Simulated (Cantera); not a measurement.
Feed: 1 mol TiN, a varied amount of H2O, 1.8 mol N2, held at 1873.15 K and 0.000250 bar.

These are equilibrium values from Cantera (NASA tables, ideal gas, pure condensed phases), not measurements of a reactor. Candidate condensed phases: H2O, Ti, TiN, TiO, TiO2, Ti2O3, Ti3O5, Ti4O7; 27 gas species. Mutual solubility and eutectic melting of coexisting phases are not modelled. TiN: taken at fixed stoichiometry. Condensed phases not in the tables: Magnéli phases beyond Ti4O7. The numbers say what is thermodynamically allowed, not how fast it happens.

x: gas mole fraction; n: condensed amount in mol.

```
n(H2O) (mol)   x N2     x H2O   x H2     x H      x OH     x TiO  n TiN(s)  n Ti2O3(s)  n TiO2(rutile)  n Ti4O7(s)
------------  -----  --------  -----  ------  --------  --------  --------  ----------  --------------  ----------
0.52          0.784   3.66e-5  0.197  0.0182   2.61e-7  0.000260     0.653       0.173               0           0
0.74          0.727   4.56e-5  0.252  0.0205   2.88e-7  0.000264     0.506       0.246               0           0
1.1               …         …      …       …         …  0.000268         …           …               0           0
1.5           0.598  0.000110  0.377  0.0251   5.71e-7  0.000207         0       0.500               0           0
2.2           0.504    0.0612  0.408  0.0261  0.000304   4.20e-6         0           0           0.676      0.0808
3.1           0.420     0.200  0.354  0.0243   0.00107   1.12e-6         0           0           1.000           0
4.4               …         …      …       …         …         …         0           0           1.000           0
6.3           0.264     0.490  0.223  0.0193   0.00330   2.86e-7         0           0           0.999           0
```

### Question
What belongs in the gaps?

### Answer

- 4.4, x N2: 0.339
- 4.4, x H2O: 0.351
- 4.4, x H2: 0.285
- 4.4, x H: 0.0218
- 4.4, x OH: 0.00209
- 4.4, x TiO: 5.12e-7
- 1.1, x N2: 0.655
- 1.1, x H2O: 5.60e-5
- 1.1, x H2: 0.321
- 1.1, x H: 0.0232
- 1.1, x OH: 3.14e-7
- 1.1, n TiN(s): 0.266
- 1.1, n Ti2O3(s): 0.366
